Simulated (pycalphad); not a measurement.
Source of the numbers: pycalphad with the COST 507 light-alloy database (1999); pressure 1 atm. These are 1990s assessments: newer ones move some temperatures and phases. Diffusion is slow at the low end, where real alloys seldom reach equilibrium.

## Si-88.2Zr (wt.%): equilibrium cooling sequence

```json
[
 {"T (K)": "2435.3", "phases above": "liquid", "phases below": "liquid + SI3ZR5"},
 {"T (K)": "2200.2", "phases above": "liquid + SI3ZR5", "phases below": "liquid + SIZR2"},
 {"T (K)": "1927.5", "phases above": "liquid + SIZR2", "phases below": "SIZR2 + SIZR3"}
]
```

Changes were sought between steps of 40 K, so a narrower field can be missed.

Database names, with the compositions (at.%) that they take in these runs: SI3ZR5: Zr 62 Si 38; SIZR2: Zr 67 Si 33; SIZR3: Zr 75 Si 25.
